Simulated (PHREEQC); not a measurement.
1.9 mol of Pyrite (FeS2) reacts with 1 kg of water holding 0.0011 mol/kgw CaCl2 at 25 °C by the database's rate law, with log area 0.8 (m² per mol), exponents 0.67, 0.5 (O2) and -0.11 (H+). O2 is buffered at 0.21 atm. No CO2 enters from the air. Solids allowed: Gypsum, Fe(OH)3(a). Others were left out.

Equilibrium calculation in PHREEQC: ion-association model, phreeqc.dat.

```tsv
time (s)	pH	dissolved Fe (mol/kgw)	dissolved S (mol/kgw)
80000	3.31	0.000253	0.000506
127000	3.18	0.000387	0.000774
201000	3.05	0.000591	0.00118
318000	2.93	0.000904	0.00181
800000	2.68	0.00213	0.00426
1270000	2.55	0.00327	0.00653
2010000	2.42	0.00500	0.00999
3180000	2.28	0.00763	0.0153
5050000	2.14	0.0117	0.0234
8000000	2.01	0.0178	0.0357
2.01e7	1.75	0.0415	0.0829
3.18e7	1.63	0.0630	0.126
5.05e7	1.51	0.0958	0.192
8.00e7	1.40	0.145	0.290
```
